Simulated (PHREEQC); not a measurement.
PHREEQC input (ion-association model, phreeqc.dat):

```
SOLUTION 1
  temp 25
  units mol/kgw
  pH 7 charge
  K 0.1
  N(5) 0.00078
  Fe(3) 0.00026
  B 3.6e-05
END
```

Output (species under 1e-12 mol/kgw left out):

```
Initial solution 1.

-----------------------------Solution composition------------------------------

	Elements           Molality       Moles

	B                 3.600e-05   3.600e-05
	Fe(3)             2.600e-04   2.600e-04
	K                 1.000e-01   1.000e-01
	N(5)              7.800e-04   7.800e-04

----------------------------Description of solution----------------------------

                                       pH  =  12.873      Charge balance
                                       pe  =   4.000
    Specific Conductance (µS/cm,  25°C)  = 22503
                        Density (g/cm³)  =   1.00212
                               Volume (L)  =   1.00354
                        Activity of water  =   0.997
                 Ionic strength (mol/kgw)  =   1.000e-01
                       Mass of water (kg)  =   1.000e+00
                 Total alkalinity (eq/kg)  =   9.948e-02
                       Temperature (°C)  =  25.00
                  Electrical balance (eq)  =  -3.261e-15
 Percent error, 100*(Cat-|An|)/(Cat+|An|)  =  -0.00
                               Iterations  =  13
                                  Total H  = 1.111125e+02
                                  Total O  = 5.560863e+01

----------------------------Distribution of species----------------------------

                                               Log       Log       Log    mole V
   Species          Molality    Activity  Molality  Activity     Gamma  cm³/mol

   OH-             9.892e-02   7.534e-02    -1.005    -1.123    -0.118     -3.73
   H2O             5.551e+01   9.966e-01     1.744    -0.001     0.000     18.07
B             3.600e-05
   H2BO3-          3.599e-05   2.812e-05    -4.444    -4.551    -0.107     (0)
   H3BO3           6.394e-09   6.542e-09    -8.194    -8.184     0.010     39.23
Fe(3)         2.600e-04
   Fe(OH)4-        2.600e-04   2.049e-04    -3.585    -3.688    -0.103     (0)
   Fe(OH)3         2.950e-08   3.019e-08    -7.530    -7.520     0.010     (0)
K             1.000e-01
   K+              1.000e-01   7.642e-02    -1.000    -1.117    -0.117      9.24
N(5)          7.800e-04
   NO3-            7.800e-04   5.877e-04    -3.108    -3.231    -0.123     29.77

------------------------------Saturation indices-------------------------------

  Phase               SI** log IAP   log K(298 K,   1 atm)

  Fe(OH)3(a)        0.15      5.04    4.89  Fe(OH)3
  Goethite          6.04      5.04   -1.00  FeOOH
  H2(g)           -33.80    -36.90   -3.10  H2
  H2O(g)           -1.50     -0.00    1.50  H2O
  Hematite         14.09     10.08   -4.01  Fe2O3
  O2(g)           -15.70    -18.59   -2.89  O2

**For a gas, SI = log10(fugacity). Fugacity = pressure * phi / 1 atm.
  For ideal gases, phi = 1.
```

No solid was allowed to form. The solution is supersaturated, for example in Fe(OH)3(a), Hematite (slow to form), so a real one may precipitate; this is no full list. Rows of some solids may be left out of the saturation table. The pe isn't typed and stays at its default of 4, so the indices of metals, sulfur and redox gases mean little.
